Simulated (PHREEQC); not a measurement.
## Alkaline etch or developer: speciation

Solution (25 °C): 0.0032 mol LiOH, 9.4e-05 mol K2SiO3 and 0.0028 mol (CH3)4NCl per kg of water. Closed to the air; pH follows from the charge balance.

The numbers come from PHREEQC with the ion-association model, phreeqc.dat.

Task: Give the saturation index SI = log(IAP/K) of Chalcedony (SiO2), SiO2(a) (SiO2), before anything precipitates. Which could form?

Result: Chalcedony -2.18; SiO2(a) -3.02. All of them are undersaturated. (pH 11.48.)

(CH3)4N+ isn't in the database: it is added as a free cation with an ion size of 4 Å.
